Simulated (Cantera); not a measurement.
An isothermal, constant-pressure homogeneous reactor starts with C₂H₄ : O₂ : N₂ = 0.0028 : 0.0045 : 1 (molar parts), equivalence ratio 1.9, at 1300 K and 10.0 bar.

Detailed kinetics in Cantera: GRI-Mech 3.0 (53 species, 325 reactions). GRI-Mech 3.0 was tuned for natural gas; its chemistry of ethylene as a main component is partial and can be far from experiment.

x: mole fraction; the columns are a selection and need not sum to one.

```
t (s)       x C₂H₄      x O₂     x N₂O      x NO   x C₂H₆     x NO₂
--------  --------  --------  --------  --------  -------  --------
6.00e-5    0.00278   0.00447    <1e-12    <1e-12   <1e-12    <1e-12
0.000229   0.00187   0.00363   7.79e-9   6.42e-9  2.72e-5  1.20e-10
0.000877  0.000710   0.00193   2.56e-8   1.50e-8  2.63e-5  3.10e-10
0.00335   0.000271  0.000927   3.90e-8   1.45e-8  1.27e-5  2.48e-10
0.0128           ?         ?   4.18e-8         ?        ?  1.38e-10
0.0490           ?         ?         ?         ?        ?  4.78e-11
0.187      2.01e-5   4.10e-5   5.56e-9   4.11e-9  6.92e-7  1.09e-11
0.716      1.12e-5   9.33e-6  1.52e-10   2.57e-9  1.47e-7  1.64e-12
2.74       9.44e-6   9.46e-7  6.63e-12   1.40e-9  4.60e-8    <1e-12
10.5       1.02e-5   1.21e-9    <1e-12  2.53e-10  3.52e-8    <1e-12
40.0       1.21e-5    <1e-12    <1e-12  1.15e-11  2.95e-8    <1e-12
```

Q: Some entries are withheld; supply them.

A: 
- 0.0128, x C₂H₄: 0.000104
- 0.0128, x O₂: 0.000381
- 0.0128, x NO: 1.07e-8
- 0.0128, x C₂H₆: 5.70e-6
- 0.0490, x C₂H₄: 4.42e-5
- 0.0490, x O₂: 0.000137
- 0.0490, x N₂O: 2.74e-8
- 0.0490, x NO: 6.72e-9
- 0.0490, x C₂H₆: 2.30e-6
